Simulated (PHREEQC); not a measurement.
A solution holds 4.8 mmol/kgw CdCl2, 1.32 mmol/kgw ZnCl2 and 11 mmol/kgw NaF, at 25 °C. Closed to the air; pH follows from the charge balance.

Equilibrium calculation in PHREEQC: ion-association model, wateq4f.dat.

### Question
Give the saturation index SI = log(IAP/K) of Zn(OH)2-e (Zn(OH)2), CdOHCl (CdOHCl), Cd(OH)2 (Cd(OH)2), ZnF2 (ZnF2), CdF2 (CdF2), Halite (NaCl), before anything precipitates. Which could form?

### Answer
Zn(OH)2-e -1.75; CdOHCl -1.91; Cd(OH)2 -3.53; ZnF2 -5.73; CdF2 -3.90; Halite -5.65. All of them are undersaturated. (pH 6.46.)

A positive SI says that a solid can form, not how fast.
